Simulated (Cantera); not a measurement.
A Cantera script and what it prints.

```python
import numpy as np
import cantera as ct

gas_names = [...]  # 109 gases of nasa_gas.yaml made of C, Cl, H, Si
cond_names = """
    C(gr) C6H6(L) C7H8(L) C8H18(L),n-octa Si(cr) Si(L) SiC(b)
""".split()


# ... load() reads the species with a 1 bar reference pressure and builds the phases ...
atoms = {
    'CH3SiCl3': {'C': 1, 'H': 3, 'Si': 1, 'CL': 3},
    'HCl': {'H': 1, 'CL': 1},
    'H2': {'H': 2},
}
top_T = {'C(gr)': 4500, 'SiC(b)': 3050}  # K; cautious upper limits of use, not melting points


# ... equilibrate(T, P, feed) seeds the gas with the atoms and calls Mixture.equilibrate('TP', solver="gibbs", rtol=1e-10, max_steps=50000) ...
results = []
P = 133.322  # Pa
for T in [1773, 1798, 1823, 1848, 1873, 1898, 1923, 1948, 1973, 1998, 2023, 2048, 2073]:
    for m in [57, 71, 88, 110, 140, 170, 210, 260, 330]:
        feed = {'CH3SiCl3': 1, 'HCl': 0.26, 'H2': m}  # mol
        mix = equilibrate(T, P, feed)
        results.append((T, P, feed, dict(zip(mix.species_names, mix.species_moles))))

for T, P, feed, n in results:
    print(f"{T:7g} {feed['H2']:10.4g}  " + (" + ".join(c for c in cond_names if n.get(c, 0) > 1e-12) or "gas only"))
```

Output:

```
   1773         57  SiC(b)
   1773         71  SiC(b)
   1773         88  SiC(b)
   1773        110  SiC(b)
   1773        140  SiC(b)
   1773        170  SiC(b)
   1773        210  SiC(b)
   1773        260  SiC(b)
   1773        330  SiC(b)
   1798         57  SiC(b)
   1798         71  SiC(b)
   1798         88  SiC(b)
   1798        110  SiC(b)
   1798        140  SiC(b)
   1798        170  SiC(b)
   1798        210  SiC(b)
   1798        260  SiC(b)
   1798        330  SiC(b)
   1823         57  SiC(b)
   1823         71  SiC(b)
   1823         88  SiC(b)
   1823        110  SiC(b)
   1823        140  SiC(b)
   1823        170  SiC(b)
   1823        210  SiC(b)
   1823        260  SiC(b)
   1823        330  SiC(b)
   1848         57  SiC(b)
   1848         71  SiC(b)
   1848         88  SiC(b)
   1848        110  SiC(b)
   1848        140  SiC(b)
   1848        170  SiC(b)
   1848        210  SiC(b)
   1848        260  SiC(b)
   1848        330  SiC(b)
   1873         57  SiC(b)
   1873         71  SiC(b)
   1873         88  SiC(b)
   1873        110  SiC(b)
   1873        140  SiC(b)
   1873        170  SiC(b)
   1873        210  SiC(b)
   1873        260  SiC(b)
   1873        330  SiC(b)
   1898         57  SiC(b)
   1898         71  SiC(b)
   1898         88  SiC(b)
   1898        110  SiC(b)
   1898        140  SiC(b)
   1898        170  SiC(b)
   1898        210  SiC(b)
   1898        260  SiC(b)
   1898        330  SiC(b)
   1923         57  C(gr) + SiC(b)
   1923         71  SiC(b)
   1923         88  SiC(b)
   1923        110  SiC(b)
   1923        140  SiC(b)
   1923        170  SiC(b)
   1923        210  SiC(b)
   1923        260  SiC(b)
   1923        330  SiC(b)
   1948         57  C(gr) + SiC(b)
   1948         71  C(gr) + SiC(b)
   1948         88  SiC(b)
   1948        110  SiC(b)
   1948        140  SiC(b)
   1948        170  SiC(b)
   1948        210  SiC(b)
   1948        260  SiC(b)
   1948        330  SiC(b)
   1973         57  C(gr) + SiC(b)
   1973         71  C(gr) + SiC(b)
   1973         88  C(gr) + SiC(b)
   1973        110  C(gr) + SiC(b)
   1973        140  C(gr) + SiC(b)
   1973        170  C(gr) + SiC(b)
   1973        210  C(gr) + SiC(b)
   1973        260  C(gr) + SiC(b)
   1973        330  SiC(b)
   1998         57  C(gr) + SiC(b)
   1998         71  C(gr) + SiC(b)
   1998         88  C(gr) + SiC(b)
   1998        110  C(gr) + SiC(b)
   1998        140  C(gr) + SiC(b)
   1998        170  C(gr) + SiC(b)
   1998        210  C(gr) + SiC(b)
   1998        260  C(gr) + SiC(b)
   1998        330  C(gr) + SiC(b)
   2023         57  C(gr) + SiC(b)
   2023         71  C(gr) + SiC(b)
   2023         88  C(gr) + SiC(b)
   2023        110  C(gr) + SiC(b)
   2023        140  C(gr) + SiC(b)
   2023        170  C(gr) + SiC(b)
   2023        210  C(gr) + SiC(b)
   2023        260  C(gr) + SiC(b)
   2023        330  C(gr)
   2048         57  C(gr) + SiC(b)
   2048         71  C(gr) + SiC(b)
   2048         88  C(gr) + SiC(b)
   2048        110  C(gr) + SiC(b)
   2048        140  C(gr) + SiC(b)
   2048        170  C(gr) + SiC(b)
   2048        210  C(gr) + SiC(b)
   2048        260  C(gr)
   2048        330  C(gr)
   2073         57  C(gr) + SiC(b)
   2073         71  C(gr) + SiC(b)
   2073         88  C(gr) + SiC(b)
   2073        110  C(gr) + SiC(b)
   2073        140  C(gr) + SiC(b)
   2073        170  C(gr)
   2073        210  C(gr)
   2073        260  C(gr)
   2073        330  C(gr)
```

These are equilibrium values from Cantera (NASA tables, ideal gas, pure condensed phases), not measurements of a reactor. The feed counts by its element totals alone. The tables' values for SiCl3 are old estimates.
